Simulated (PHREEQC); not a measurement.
PHREEQC input (ion-association model, phreeqc.dat):

```
SOLUTION 1
  temp 85
  units mg/L
  pH 3.86
  pe 12.9
  Na 20.6
  K 33.9
  Ca 92.5
  Mg 2.27
  Cl 69.2
  S(6) 264 as SO4
  Zn 0.201
  O(0) 0.0298
  Cu(2) 0.0822
  N(5) 10.6 as NO3
  Fe(3) 7.33
END
```

Output (species under 1e-12 mol/kgw left out):

```
Initial solution 1.

-----------------------------Solution composition------------------------------

	Elements           Molality       Moles

	Ca                2.309e-03   2.309e-03
	Cl                1.953e-03   1.953e-03
	Cu(2)             1.294e-06   1.294e-06
	Fe(3)             1.313e-04   1.313e-04
	K                 8.674e-04   8.674e-04
	Mg                9.342e-05   9.342e-05
	N(5)              1.710e-04   1.710e-04
	Na                8.965e-04   8.965e-04
	O(0)              1.863e-06   1.863e-06
	S(6)              2.750e-03   2.750e-03
	Zn                3.076e-06   3.076e-06

----------------------------Description of solution----------------------------

                                       pH  =   3.860
                                       pe  =  12.900
    Specific Conductance (µS/cm,  85°C)  = 2119
                        Density (g/cm³)  =   0.96905
                               Volume (L)  =   1.03246
                        Activity of water  =   1.000
                 Ionic strength (mol/kgw)  =   1.037e-02
                       Mass of water (kg)  =   1.000e+00
                 Total alkalinity (eq/kg)  =  -2.624e-04
                       Temperature (°C)  =  85.00
                  Electrical balance (eq)  =  -6.517e-04
 Percent error, 100*(Cat-|An|)/(Cat+|An|)  =  -5.21
                               Iterations  =   8
                                  Total H  = 1.110129e+02
                                  Total O  = 5.551798e+01

---------------------------------Redox couples---------------------------------

	Redox couple             pe  Eh (volts)

	O(-2)/O(0)          12.0147      0.8538

----------------------------Distribution of species----------------------------

                                               Log       Log       Log    mole V
   Species          Molality    Activity  Molality  Activity     Gamma  cm³/mol

   H+              1.531e-04   1.380e-04    -3.815    -3.860    -0.045      0.00
   OH-             2.618e-09   2.320e-09    -8.582    -8.635    -0.053     -4.79
   H2O             5.551e+01   9.998e-01     1.744    -0.000     0.000     18.60
Ca            2.309e-03
   Ca+2            1.888e-03   1.194e-03    -2.724    -2.923    -0.199    -18.73
   CaSO4           4.193e-04   4.203e-04    -3.377    -3.376     0.001      8.71
   CaHSO4+         1.398e-06   1.241e-06    -5.855    -5.906    -0.052     (0)
   CaOH+           1.616e-12   1.435e-12   -11.791   -11.843    -0.052     (0)
Cl            1.953e-03
   Cl-             1.953e-03   1.732e-03    -2.709    -2.761    -0.052     17.22
   ZnCl+           6.931e-08   6.153e-08    -7.159    -7.211    -0.052     17.66
   CuCl+           3.884e-08   3.448e-08    -7.411    -7.462    -0.052     -7.58
   FeCl+2          3.053e-09   1.923e-09    -8.515    -8.716    -0.201     (0)
   ZnCl2           1.361e-10   1.364e-10    -9.866    -9.865     0.001     38.90
   CuCl2           5.490e-11   5.503e-11   -10.260   -10.259     0.001     68.41
   FeCl2+          3.428e-12   3.054e-12   -11.465   -11.515    -0.050     (0)
Cu(2)         1.294e-06
   Cu+2            1.004e-06   6.410e-07    -5.998    -6.193    -0.195    -28.26
   CuSO4           2.509e-07   2.515e-07    -6.600    -6.599     0.001     17.11
   CuCl+           3.884e-08   3.448e-08    -7.411    -7.462    -0.052     -7.58
   CuCl2           5.490e-11   5.503e-11   -10.260   -10.259     0.001     68.41
   CuOH+           5.230e-11   4.643e-11   -10.281   -10.333    -0.052     (0)
Fe(3)         1.313e-04
   Fe(OH)2+        1.194e-04   1.065e-04    -3.923    -3.973    -0.050     (0)
   FeOH+2          1.061e-05   6.680e-06    -4.974    -5.175    -0.201     (0)
   Fe(OH)3         8.747e-07   8.768e-07    -6.058    -6.057     0.001     (0)
   FeSO4+          3.819e-07   3.402e-07    -6.418    -6.468    -0.050     (0)
   Fe+3            1.914e-08   7.547e-09    -7.718    -8.122    -0.404     (0)
   Fe(SO4)2-       1.387e-08   1.231e-08    -7.858    -7.910    -0.052     (0)
   FeCl+2          3.053e-09   1.923e-09    -8.515    -8.716    -0.201     (0)
   Fe2(OH)2+4      1.021e-09   1.525e-10    -8.991    -9.817    -0.826     (0)
   FeHSO4+2        3.170e-10   1.970e-10    -9.499    -9.705    -0.206     (0)
   Fe(OH)4-        4.834e-11   4.312e-11   -10.316   -10.365    -0.050     (0)
   FeCl2+          3.428e-12   3.054e-12   -11.465   -11.515    -0.050     (0)
K             8.674e-04
   K+              8.481e-04   7.518e-04    -3.072    -3.124    -0.052     10.06
   KSO4-           1.927e-05   1.719e-05    -4.715    -4.765    -0.050     33.84
Mg            9.342e-05
   Mg+2            5.387e-05   3.432e-05    -4.269    -4.464    -0.196    -24.03
   MgSO4           3.955e-05   3.964e-05    -4.403    -4.402     0.001      7.06
   MgOH+           9.170e-11   8.210e-11   -10.038   -10.086    -0.048     (0)
N(5)          1.710e-04
   NO3-            1.710e-04   1.513e-04    -3.767    -3.820    -0.053     32.30
Na            8.965e-04
   Na+             8.882e-04   7.903e-04    -3.051    -3.102    -0.051      0.25
   NaSO4-          8.294e-06   7.399e-06    -5.081    -5.131    -0.050      9.01
O(0)          1.863e-06
   O2              9.317e-07   9.339e-07    -6.031    -6.030     0.001     33.36
S(6)          2.750e-03
   SO4-2           2.163e-03   1.361e-03    -2.665    -2.866    -0.201     14.99
   CaSO4           4.193e-04   4.203e-04    -3.377    -3.376     0.001      8.71
   HSO4-           9.736e-05   8.645e-05    -4.012    -4.063    -0.052     41.29
   MgSO4           3.955e-05   3.964e-05    -4.403    -4.402     0.001      7.06
   KSO4-           1.927e-05   1.719e-05    -4.715    -4.765    -0.050     33.84
   NaSO4-          8.294e-06   7.399e-06    -5.081    -5.131    -0.050      9.01
   CaHSO4+         1.398e-06   1.241e-06    -5.855    -5.906    -0.052     (0)
   ZnSO4           6.820e-07   6.837e-07    -6.166    -6.165     0.001     16.55
   FeSO4+          3.819e-07   3.402e-07    -6.418    -6.468    -0.050     (0)
   CuSO4           2.509e-07   2.515e-07    -6.600    -6.599     0.001     17.11
   Fe(SO4)2-       1.387e-08   1.231e-08    -7.858    -7.910    -0.052     (0)
   Zn(SO4)2-2      8.283e-09   5.149e-09    -8.082    -8.288    -0.206     14.50
   FeHSO4+2        3.170e-10   1.970e-10    -9.499    -9.705    -0.206     (0)
Zn            3.076e-06
   Zn+2            2.316e-06   1.459e-06    -5.635    -5.836    -0.201    -28.68
   ZnSO4           6.820e-07   6.837e-07    -6.166    -6.165     0.001     16.55
   ZnCl+           6.931e-08   6.153e-08    -7.159    -7.211    -0.052     17.66
   Zn(SO4)2-2      8.283e-09   5.149e-09    -8.082    -8.288    -0.206     14.50
   ZnOH+           5.767e-10   5.121e-10    -9.239    -9.291    -0.052     (0)
   ZnCl2           1.361e-10   1.364e-10    -9.866    -9.865     0.001     38.90

------------------------------Saturation indices-------------------------------

  Phase               SI** log IAP   log K(358 K,   1 atm)

  Fe(OH)3(a)       -1.43      3.46    4.89  Fe(OH)3
  Goethite          6.24      3.46   -2.78  FeOOH
  Gypsum           -1.02     -5.79   -4.77  CaSO4:2H2O
  H2(g)           -33.76    -36.89   -3.12  H2
  H2O(g)           -0.25     -0.00    0.25  H2O
  Halite           -7.47     -5.86    1.61  NaCl
  Hematite         14.71      6.92   -7.80  Fe2O3
  Jarosite-K        2.99    -10.06  -13.05  KFe3(SO4)2(OH)6
  O2(g)            -2.92     -6.03   -3.11  O2
  Sylvite          -7.03     -5.89    1.15  KCl
  Zn(OH)2(e)       -9.62      1.88   11.50  Zn(OH)2

**For a gas, SI = log10(fugacity). Fugacity = pressure * phi / 1 atm.
  For ideal gases, phi = 1.
```

This is a speciation only: nothing precipitates in the calculation. Saturation is exceeded, for instance for Jarosite-K, Hematite (slow to form); the values hold only as long as no solid forms. Away from 25 °C the constants follow the database's enthalpies or fits; those with neither stay at their 25 °C values. Rows of some solids may be left out of the saturation table. Solids whose constants lack an enthalpy keep their 25 °C log K in the table.
